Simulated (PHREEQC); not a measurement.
Part of a PHREEQC output (ion-association model, phreeqc.dat) (species under 1e-09 mol/kgw left out):

```
Initial solution 1.

-----------------------------Solution composition------------------------------

	Elements           Molality       Moles

	Cl                1.760e-03   1.760e-03
	F                 7.900e-04   7.900e-04
	Fe(2)             2.200e-03   2.200e-03
	Na                1.210e-03   1.210e-03
	S(6)              2.410e-03   2.410e-03
	Zn                8.800e-04   8.800e-04

----------------------------Description of solution----------------------------

                                       pH  =   5.516      Charge balance
                                       pe  =   4.000
    Specific Conductance (µS/cm,  90°C)  = 1879
                        Density (g/cm³)  =   0.96581
                               Volume (L)  =   1.03594
                        Activity of water  =   1.000
                 Ionic strength (mol/kgw)  =   9.942e-03
                       Mass of water (kg)  =   1.000e+00
                 Total alkalinity (eq/kg)  =   2.670e-16
                       Temperature (°C)  =  90.00
                  Electrical balance (eq)  =   6.706e-15
 Percent error, 100*(Cat-|An|)/(Cat+|An|)  =   0.00
                               Iterations  =   6
                                  Total H  = 1.110125e+02
                                  Total O  = 5.551587e+01

----------------------------Distribution of species----------------------------

                                               Log       Log       Log    mole V
   Species          Molality    Activity  Molality  Activity     Gamma  cm³/mol

   H+              3.378e-06   3.048e-06    -5.471    -5.516    -0.045      0.00
   OH-             1.456e-07   1.292e-07    -6.837    -6.889    -0.052     -5.08
   H2O             5.551e+01   9.999e-01     1.744    -0.000     0.000     18.66
Cl            1.760e-03
   Cl-             1.736e-03   1.541e-03    -2.760    -2.812    -0.052     16.94
   ZnCl+           2.100e-05   1.865e-05    -4.678    -4.729    -0.051     19.00
   FeCl+           2.527e-06   2.245e-06    -5.597    -5.649    -0.051     (0)
   ZnCl2           3.722e-08   3.731e-08    -7.429    -7.428     0.001     36.17
   ZnOHCl          7.140e-09   7.156e-09    -8.146    -8.145     0.001     (0)
F             7.900e-04
   F-              7.612e-04   6.751e-04    -3.118    -3.171    -0.052     -3.18
   HF              1.129e-05   1.132e-05    -4.947    -4.946     0.001     14.03
   ZnF+            8.970e-06   7.971e-06    -5.047    -5.098    -0.051     (0)
   FeF+            8.019e-06   7.125e-06    -5.096    -5.147    -0.051     (0)
   NaF             4.143e-07   4.152e-07    -6.383    -6.382     0.001      8.56
   HF2-            3.556e-08   3.160e-08    -7.449    -7.500    -0.051     22.06
Fe(2)         2.200e-03
   Fe+2            1.650e-03   1.055e-03    -2.783    -2.977    -0.194    -20.02
   FeSO4           5.333e-04   5.345e-04    -3.273    -3.272     0.001    -16.31
   FeF+            8.019e-06   7.125e-06    -5.096    -5.147    -0.051     (0)
   FeOH+           6.623e-06   5.904e-06    -5.179    -5.229    -0.050     (0)
   FeCl+           2.527e-06   2.245e-06    -5.597    -5.649    -0.051     (0)
   FeHSO4+         2.488e-08   2.210e-08    -7.604    -7.656    -0.051     (0)
   Fe(OH)2         1.706e-09   1.710e-09    -8.768    -8.767     0.001     (0)
Na            1.210e-03
   Na+             1.201e-03   1.069e-03    -2.921    -2.971    -0.050      0.31
   NaSO4-          9.035e-06   8.065e-06    -5.044    -5.093    -0.049      8.20
   NaF             4.143e-07   4.152e-07    -6.383    -6.382     0.001      8.56
S(6)          2.410e-03
   SO4-2           1.701e-03   1.073e-03    -2.769    -2.969    -0.200     14.49
   FeSO4           5.333e-04   5.345e-04    -3.273    -3.272     0.001    -16.31
   ZnSO4           1.618e-04   1.622e-04    -3.791    -3.790     0.001     16.32
   NaSO4-          9.035e-06   8.065e-06    -5.044    -5.093    -0.049      8.20
   HSO4-           1.960e-06   1.742e-06    -5.708    -5.759    -0.051     41.17
   Zn(SO4)2-2      1.505e-06   9.383e-07    -5.822    -6.028    -0.205     15.69
   FeHSO4+         2.488e-08   2.210e-08    -7.604    -7.656    -0.051     (0)
Zn            8.800e-04
   Zn+2            6.767e-04   4.274e-04    -3.170    -3.369    -0.200    -29.02
   ZnSO4           1.618e-04   1.622e-04    -3.791    -3.790     0.001     16.32
   ZnCl+           2.100e-05   1.865e-05    -4.678    -4.729    -0.051     19.00
   ZnOH+           9.911e-06   8.807e-06    -5.004    -5.055    -0.051     (0)
   ZnF+            8.970e-06   7.971e-06    -5.047    -5.098    -0.051     (0)
   Zn(SO4)2-2      1.505e-06   9.383e-07    -5.822    -6.028    -0.205     15.69
   ZnCl2           3.722e-08   3.731e-08    -7.429    -7.428     0.001     36.17
   ZnOHCl          7.140e-09   7.156e-09    -8.146    -8.145     0.001     (0)

------------------------------Saturation indices-------------------------------

  Phase               SI** log IAP   log K(363 K,   1 atm)

  H2(g)           -19.30    -22.41   -3.12  H2
  H2O(g)           -0.16     -0.00    0.16  H2O
  Halite           -7.40     -5.78    1.61  NaCl
  Melanterite      -4.26     -5.95   -1.69  FeSO4:7H2O
  O2(g)           -27.22    -30.33   -3.11  O2
  Zn(OH)2(e)       -3.84      7.66   11.50  Zn(OH)2

**For a gas, SI = log10(fugacity). Fugacity = pressure * phi / 1 atm.
  For ideal gases, phi = 1.
```

What share of the Cl does its main species hold, and what mean charge does dissolved Cl carry?

Cl- holds 99 % of the Cl; over all its species the charge per Cl is -0.97.

No solid was allowed to form. Species that the database lacks are ignored. Constants without temperature data keep their 25 °C values here. Fluoro complexes past AlF4- and FeF3 are missing from the database. Rows of some solids may be left out of the saturation table. The pe isn't typed and stays at its default of 4, so the indices of metals, sulfur and redox gases mean little. Solids whose constants lack an enthalpy keep their 25 °C log K in the table.
